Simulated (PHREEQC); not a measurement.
# Metal-bearing waste water

Make-up at 71 °C: 0.25 mol/kgw FeSO4, 0.0012 mol/kgw H2SO4 and 0.24 mol/kgw NaCl. Closed to the air; pH follows from the charge balance.

Model: ion-association model, wateq4f.dat, run in PHREEQC.

Question: Give the saturation index SI = log(IAP/K) of Melanterite (FeSO4:7H2O), Halite (NaCl), Mirabilite (Na2SO4:10H2O), before anything precipitates. Which could form?

Answer: Melanterite -1.65; Halite -3.36; Mirabilite -4.26. All of them are undersaturated. (pH 3.68.)

Away from 25 °C the constants follow the database's enthalpies or fits; those with neither stay at their 25 °C values.
